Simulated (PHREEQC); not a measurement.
Part of a PHREEQC output (ion-association model, phreeqc.dat) (species under 1e-09 mol/kgw left out):

```
Initial solution 1.

-----------------------------Solution composition------------------------------

	Elements           Molality       Moles

	F                 8.800e-02   8.800e-02

----------------------------Description of solution----------------------------

                                       pH  =   2.085      Charge balance
                                       pe  =   4.000
    Specific Conductance (µS/cm,  25°C)  = 3284
                        Density (g/cm³)  =   0.99780
                               Volume (L)  =   1.00396
                        Activity of water  =   0.998
                 Ionic strength (mol/kgw)  =   8.964e-03
                       Mass of water (kg)  =   1.000e+00
                 Total alkalinity (eq/kg)  =  -8.800e-02
                       Temperature (°C)  =  25.00
                  Electrical balance (eq)  =  -4.323e-11
 Percent error, 100*(Cat-|An|)/(Cat+|An|)  =  -0.00
                               Iterations  =   8
                                  Total H  = 1.111004e+02
                                  Total O  = 5.550622e+01

----------------------------Distribution of species----------------------------

                                               Log       Log       Log    mole V
   Species          Molality    Activity  Molality  Activity     Gamma  cm³/mol

   H+              8.964e-03   8.218e-03    -2.047    -2.085    -0.038      0.00
   H2O             5.551e+01   9.984e-01     1.744    -0.001     0.000     18.07
F             8.800e-02
   HF              7.699e-02   7.715e-02    -1.114    -1.113     0.001     12.50
   F-              6.920e-03   6.259e-03    -2.160    -2.203    -0.044     -1.26
   HF2-            2.045e-03   1.853e-03    -2.689    -2.732    -0.043     22.12

------------------------------Saturation indices-------------------------------

  Phase               SI** log IAP   log K(298 K,   1 atm)

  H2(g)           -12.22    -15.32   -3.10  H2
  H2O(g)           -1.50     -0.00    1.50  H2O
  O2(g)           -58.85    -61.74   -2.89  O2

**For a gas, SI = log10(fugacity). Fugacity = pressure * phi / 1 atm.
  For ideal gases, phi = 1.
```

Question: What share of the F does its main species hold, and what mean charge does dissolved F carry?

Answer: HF holds 87 % of the F; over all its species the charge per F is -0.10.

No solid was allowed to form. Complexes and solids missing from the database can't appear. Rows of some solids may be left out of the saturation table. The pe isn't typed and stays at its default of 4, so the indices of metals, sulfur and redox gases mean little. The printed conductance leaves out ions that have no diffusion coefficient in the database.
